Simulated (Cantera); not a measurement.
An isothermal, constant-pressure homogeneous reactor starts with 0.237 % C2H6, 4.84 % O2, 94.9 % N2, equivalence ratio 0.17, at 1225 K and 10.0 bar.

Cantera simulation using GRI-Mech 3.0 (53 species, 325 reactions); the numbers are that mechanism's predictions, not measurements.

x: mole fraction; the columns are a selection and need not sum to one.

| t (s) | x C2H6 | x O2 | x HO2 | x CH2CO | x C2H2 |
|---|---|---|---|---|---|
| 2.00e-6 | 0.00237 | 0.0484 | 1.82e-10 | <1e-12 | <1e-12 |
| 7.13e-6 | 0.00237 | 0.0484 | ___ | <1e-12 | <1e-12 |
| 2.54e-5 | 0.00237 | 0.0484 | ___ | <1e-12 | <1e-12 |
| 9.06e-5 | 0.00237 | 0.0484 | ___ | 2.31e-11 | 2.46e-12 |
| 0.000323 | 0.00236 | 0.0484 | ___ | 5.53e-9 | 3.86e-10 |
| 0.00115 | 0.00172 | 0.0480 | ___ | 1.37e-5 | 9.60e-7 |
| 0.00410 | 1.19e-8 | 0.0418 | ___ | 2.95e-5 | 3.00e-7 |
| 0.0146 | <1e-12 | 0.0410 | ___ | 2.23e-8 | 8.29e-10 |
| 0.0521 | <1e-12 | 0.0403 | ___ | 1.33e-10 | 1.39e-10 |
| 0.186 | <1e-12 | 0.0401 | ___ | 7.38e-12 | 4.25e-11 |
| 0.662 | <1e-12 | 0.0401 | ___ | <1e-12 | 1.11e-12 |
| 2.36 | <1e-12 | 0.0401 | 2.41e-9 | <1e-12 | <1e-12 |
| 8.42 | <1e-12 | 0.0401 | 2.41e-9 | <1e-12 | <1e-12 |
| 30.0 | <1e-12 | 0.0401 | 2.41e-9 | <1e-12 | <1e-12 |

Question: Some entries are withheld; supply them.

Answer: 
- 7.13e-6, x HO2: 3.24e-9
- 2.54e-5, x HO2: 4.95e-8
- 9.06e-5, x HO2: 6.49e-7
- 0.000323, x HO2: 7.10e-6
- 0.00115, x HO2: 5.17e-5
- 0.00410, x HO2: 9.58e-6
- 0.0146, x HO2: 4.92e-6
- 0.0521, x HO2: 2.07e-6
- 0.186, x HO2: 2.49e-7
- 0.662, x HO2: 2.83e-9
